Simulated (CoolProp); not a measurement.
CHF3 (R23) at 194.24 K and 1.1 MPa flows at 2.6 m/s in a round tube of 100 mm bore and 1.5 µm roughness, fully developed (64/Re and Nu = 3.66 if laminar; Colebrook and Gnielinski if turbulent). Each further row changes one setting.

Values from CoolProp's reference Helmholtz-energy equation of state, Penoncello 2003.

```
case              Reynolds number  Darcy friction factor  pressure drop (Pa/m)  heat-transfer coefficient (W/(m² K))  mass flow (kg/h)
----------------  ---------------  ---------------------  --------------------  ------------------------------------  ----------------
as stated                       …                      …                   561                                     …                 …
velocity 5.2 m/s          2550000                 0.0106                  2050                                  8480                 …
diameter 200 mm           2550000                      …                   250                                     …                 …
```

Q: Some entries are withheld; supply them.

A: 
- as stated, Reynolds number: 1270000
- as stated, Darcy friction factor: 0.0116
- as stated, heat-transfer coefficient (W/(m² K)): 4570
- as stated, mass flow (kg/h): 106000
- velocity 5.2 m/s, mass flow (kg/h): 211000
- diameter 200 mm, Darcy friction factor: 0.0103
- diameter 200 mm, heat-transfer coefficient (W/(m² K)): 4150
- diameter 200 mm, mass flow (kg/h): 422000

Viscosity comes from a separate model (Shan 2000). Thermal conductivity comes from a separate model (Shan 2000).
